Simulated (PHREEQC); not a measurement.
Predominance of Ag at 40 °C: total Ag 0.0003 mol/kgw, in an inert sodium salt; pH is set by adding NaOH or an inert acid, and the ionic strength runs from 0.10 to 0.56 mol/kgw over the map. No CO2 enters from the air. The second axis is pe, inside the stability field of water, with full redox equilibrium. The run lets Ag2O, AgMetal precipitate or redissolve, and no other solid.  Each point names the form that holds most of the Ag.

Equilibrium calculation in PHREEQC: ion-association model, wateq4f.dat.

Q: Which form predominates at each of these points? (1) pH 1, pe 11 (Eh 0.68 V); (2) pH 11, pe -7 (Eh -0.43 V); (3) pH 1, pe 14 (Eh 0.87 V).

A: (1) Ag+; (2) AgMetal (solid); (3) Ag+.

Phases and species missing from the database can't appear, and slow reactions may keep a real system off this map. At this temperature some constants are extrapolated from 25 °C, and those without enthalpy data are left unchanged.
